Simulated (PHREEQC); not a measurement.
Part of a PHREEQC output (ion-association model, phreeqc.dat) (species under 1e-09 mol/kgw left out):

```
Initial solution 1.

-----------------------------Solution composition------------------------------

	Elements           Molality       Moles

	C(4)              9.000e-05   9.000e-05
	K                 6.604e-01   6.604e-01
	P                 6.500e-02   6.500e-02
	S(6)              2.000e-04   2.000e-04

----------------------------Description of solution----------------------------

                                       pH  =  13.443      Charge balance
                                       pe  =   4.000
    Specific Conductance (µS/cm,  25°C)  = 95383
                        Density (g/cm³)  =   1.03243
                               Volume (L)  =   1.00727
                        Activity of water  =   0.980
                 Ionic strength (mol/kgw)  =   8.545e-01
                       Mass of water (kg)  =   1.000e+00
                 Total alkalinity (eq/kg)  =   5.950e-01
                       Total CO2 (mol/kg)  =   9.000e-05
                       Temperature (°C)  =  25.00
                  Electrical balance (eq)  =  -1.878e-09
 Percent error, 100*(Cat-|An|)/(Cat+|An|)  =  -0.00
                               Iterations  =  12
                                  Total H  = 1.114781e+02
                                  Total O  = 5.623253e+01

----------------------------Distribution of species----------------------------

                                               Log       Log       Log    mole V
   Species          Molality    Activity  Molality  Activity     Gamma  cm³/mol

   OH-             4.652e-01   2.749e-01    -0.332    -0.561    -0.229     -2.33
   H2O             5.551e+01   9.798e-01     1.744    -0.009     0.000     18.07
C(4)          9.000e-05
   CO3-2           8.998e-05   1.737e-05    -4.046    -4.760    -0.714     -1.50
   HCO3-           2.016e-08   1.336e-08    -7.696    -7.874    -0.179     27.49
K             6.604e-01
   K+              6.602e-01   4.018e-01    -0.180    -0.396    -0.216      9.76
   KSO4-           8.248e-05   5.467e-05    -4.084    -4.262    -0.179     34.95
   KHPO4-          7.411e-05   4.912e-05    -4.130    -4.309    -0.179     39.92
P             6.500e-02
   PO4-3           6.457e-02   7.835e-04    -1.190    -3.106    -1.916    -16.50
   HPO4-2          3.517e-04   6.271e-05    -3.454    -4.203    -0.749     10.08
   KHPO4-          7.411e-05   4.912e-05    -4.130    -4.309    -0.179     39.92
S(6)          2.000e-04
   SO4-2           1.175e-04   1.937e-05    -3.930    -4.713    -0.783     17.88
   KSO4-           8.248e-05   5.467e-05    -4.084    -4.262    -0.179     34.95

------------------------------Saturation indices-------------------------------

  Phase               SI** log IAP   log K(298 K,   1 atm)

  CO2(g)          -13.49    -14.96   -1.47  CO2
  H2(g)           -34.93    -38.04   -3.10  H2
  H2O(g)           -1.51     -0.01    1.50  H2O
  O2(g)           -13.43    -16.33   -2.89  O2

**For a gas, SI = log10(fugacity). Fugacity = pressure * phi / 1 atm.
  For ideal gases, phi = 1.
```

Question: What share of the S does its main species hold, and what mean charge does dissolved S carry?

Answer: SO4-2 holds 59 % of the S; over all its species the charge per S is -1.59.

No solid was allowed to form. Caution: at this ionic strength the ion-association model is outside its range; a Pitzer model would be the better tool where its parameters exist. Rows of some solids may be left out of the saturation table. The pe isn't typed and stays at its default of 4, so the indices of metals, sulfur and redox gases mean little.
